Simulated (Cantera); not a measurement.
A perfectly stirred reactor is fed with 0.486 % C₂H₄, 0.396 % O₂, 99.1 % N₂, at 8.70 bar; it is held at 1473 K, and followed from long to short residence time.

Computed with Cantera and GRI-Mech 3.0 (53 species, 325 reactions). GRI-Mech 3.0 was tuned for natural gas; its chemistry of ethylene as a main component is partial and can be far from experiment.

Predict: x(C₂H₄) at τ = 12.0 s; x(O₂) at τ = 12.0 s; x(CO₂) at τ = 12.0 s; x(H₂) at τ = 12.0 s; x(C₂H₂) at τ = 12.0 s; x(C₂H₄) at τ = 56.0 ms; x(O₂) at τ = 56.0 ms; x(CO₂) at τ = 56.0 ms; x(H₂) at τ = 56.0 ms; x(C₂H₂) at τ = 56.0 ms.


```json
{
 "x(C₂H₄) at τ = 12.0 s": "3.53e-5",
 "x(O₂) at τ = 12.0 s": "1.48e-5",
 "x(CO₂) at τ = 12.0 s": "0.000849",
 "x(H₂) at τ = 12.0 s": "0.00399",
 "x(C₂H₂) at τ = 12.0 s": "0.00214",
 "x(C₂H₄) at τ = 56.0 ms": "0.000239",
 "x(O₂) at τ = 56.0 ms": "0.000285",
 "x(CO₂) at τ = 56.0 ms": "0.000570",
 "x(H₂) at τ = 56.0 ms": "0.00324",
 "x(C₂H₂) at τ = 56.0 ms": "0.00238"
}
```
